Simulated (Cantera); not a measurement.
# Reactions in the system F-Li-N-O

Standard-state values (1 bar) from the NASA 1993 polynomials, evaluated with Cantera. Values are per mole of reaction as written; species without (g) are pure solids or liquids, kept so even where they would boil at 1 bar.

2 NF3(g) + Li2O → 2 Li(g) + N2O(g) + 6 F(g)

```csv
T (K),ΔH° (kJ),ΔS° (J/K),ΔG° (kJ),log10 K,condensed phases
300,1738.7,890.9,1471.5,-256.20,Li2O(s)
900,1743.3,906.4,927.6,-53.83,Li2O(s)
1000,1741.3,904.3,837.0,-43.72,Li2O(s)
1100,1738.5,902.0,746.3,-35.44,Li2O(s)
1200,1735.7,899.6,656.2,-28.56,Li2O(s)
1300,1732.6,897.1,566.4,-22.76,Li2O(s)
1400,1729.2,894.6,476.8,-17.79,Li2O(s)
1500,1725.6,892.1,387.5,-13.49,Li2O(s)
1600,1721.7,889.6,298.4,-9.74,Li2O(s)
1700,1717.7,887.1,209.6,-6.44,Li2O(s)
1800,1713.5,884.8,121.0,-3.51,Li2O(s)
1900,1650.6,850.6,34.4,-0.95,Li2O(l)
```

2 Li(g) + NO(g) → N(g) + Li2O

```csv
T (K),ΔH° (kJ),ΔS° (J/K),ΔG° (kJ),log10 K,condensed phases
300,-535.9,-297.1,-446.8,77.79,Li2O(s)
900,-523.7,-277.1,-274.3,15.92,Li2O(s)
1000,-520.7,-273.9,-246.8,12.89,Li2O(s)
1100,-517.1,-270.9,-219.1,10.40,Li2O(s)
1200,-513.6,-267.8,-192.2,8.37,Li2O(s)
1300,-509.9,-264.9,-165.5,6.65,Li2O(s)
1400,-506.1,-262.1,-139.2,5.19,Li2O(s)
1500,-502.2,-259.3,-113.1,3.94,Li2O(s)
1600,-498.1,-256.7,-87.3,2.85,Li2O(s)
1700,-494.0,-254.2,-61.8,1.90,Li2O(s)
1800,-489.8,-251.8,-36.5,1.06,Li2O(s)
1900,-426.9,-217.8,-13.2,0.36,Li2O(l)
```
